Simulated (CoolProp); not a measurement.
A simple Rankine cycle with isopentane: condensing at 323.15 K, boiler at 1.94 MPa, turbine inlet 499 K, turbine efficiency 0.65, pump efficiency 0.8, no recuperator. Each further row changes one setting.

Model: reference Helmholtz-energy equation of state, Lemmon 2006, in CoolProp. It is a short technical equation, of lower accuracy than the large ones.

```csv
case,thermal efficiency (%),net work (kJ/kg),heat in (kJ/kg),turbine exit temperature (K),volume ratio over the turbine
as stated,10.2,69.1,677,457.2,10.2
condensing temperature 315.15 K,11.0,76.8,697,453.5,12.9
boiler pressure 1.36 MPa,…,60.9,690,465.8,6.82
turbine efficiency 0.55,8.6,…,677,…,…
```

### Question
Fill in the missing entries.

### Answer

- boiler pressure 1.36 MPa, thermal efficiency (%): 8.8
- turbine efficiency 0.55, net work (kJ/kg): 57.9
- turbine efficiency 0.55, turbine exit temperature (K): 461.8
- turbine efficiency 0.55, volume ratio over the turbine: 10.3
